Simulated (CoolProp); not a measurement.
A single-stage vapour-compression cycle with CHF3 (R23): evaporating at 228.15 K (dew point), condensing at 263.15 K (bubble point), superheat 10 K, subcooling 0 K, compressor efficiency 0.65, no pressure losses. Each further row changes one setting.

Values from CoolProp's reference Helmholtz-energy equation of state, Penoncello 2003.

| case | cooling COP | pressure ratio | discharge temperature (K) | refrigerating effect (kJ/kg) | volumetric capacity (kJ/m³) |
|---|---|---|---|---|---|
| as stated | 3.27 | 3.23 | 316.8 | 162 | 3760 |
| evaporating temperature 233.15 K | ? | 2.67 | 309.1 | ? | 4570 |
| condensing temperature 258.15 K | ? | 2.78 | 306.3 | 170 | 3940 |
| subcooling 5 K | ? | 3.23 | 316.8 | 170 | 3950 |
| superheat 20 K | 3.24 | 3.23 | 329.3 | 170 | 3720 |
| compressor efficiency 0.55 | 2.77 | 3.23 | 326.8 | 162 | 3760 |

**Question.** Some entries are withheld; supply them.

**Answer.** 
- evaporating temperature 233.15 K, cooling COP: 3.99
- evaporating temperature 233.15 K, refrigerating effect (kJ/kg): 164
- condensing temperature 258.15 K, cooling COP: 3.97
- subcooling 5 K, cooling COP: 3.44
